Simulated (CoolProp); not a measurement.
The fluid at 495 K and 0.311 MPa expands adiabatically to 0.0248 MPa with isentropic efficiency 0.7. The same conditions are run with several fluids, on thermodynamics alone (safety and materials aside).

Computed with CoolProp (reference Helmholtz-energy equation of state of each fluid (the fluoroketone C6F12O (FK-5-1-12): McLinden 2015; R143a: Lemmon and Jacobsen 2000; m-xylene: Zhou 2012; acetone: Lemmon 2006)).

| fluid | work (kJ/kg) | final temperature (K) | final density (kg/m³) |
|---|---|---|---|
| the fluoroketone C6F12O (FK-5-1-12) | 22.0 | 472.4 | 2.00 |
| R143a | 78.0 | 430.0 | 0.584 |
| m-xylene | 62.9 | 455.9 | 0.699 |
| acetone | 111 | 428.0 | 0.406 |
